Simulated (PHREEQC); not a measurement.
0.22 g of hydrous ferric oxide (600 m²/g; 0.2 weak and 0.005 strong sites per Fe, Dzombak-Morel constants, diffuse double layer) in 1 kg of water with 0.1 mol/kgw of an inert sodium salt and 6.3e-05 mol Ag2SO4, 0.00058 mol MgCl2 and 6.7e-07 mol SrCl2, at 25 °C; the pH is set by adding NaOH or the inert anion's acid. Oxygen is held at 0.21 atm. CO2 from the air is kept out. Precipitation was switched off in this run.

The numbers come from PHREEQC with the ion-association model, wateq4f.dat.

```csv
pH,S sorbed (%),Ag sorbed (%),Mg sorbed (%)
3,95.1,0.0,0.0
3.67,94.5,0.0,0.0
4.33,91.5,0.0,0.0
5,80.8,0.2,0.0
5.67,54.9,1.6,0.0
6.33,22.3,5.2,0.0
7,4.2,8.9,0.5
7.67,0.6,11.9,5.5
8.33,0.2,16.8,21.0
9,0.1,21.7,34.6
9.67,0.0,24.0,40.2
10.33,0.0,24.7,41.6
11,0.0,25.3,41.8
```

Along this series the solution becomes supersaturated in solids that the run did not let form, among them Brucite, Cerargyrite, Ag2O. The oxide is taken as insoluble; below pH 4 it would dissolve.
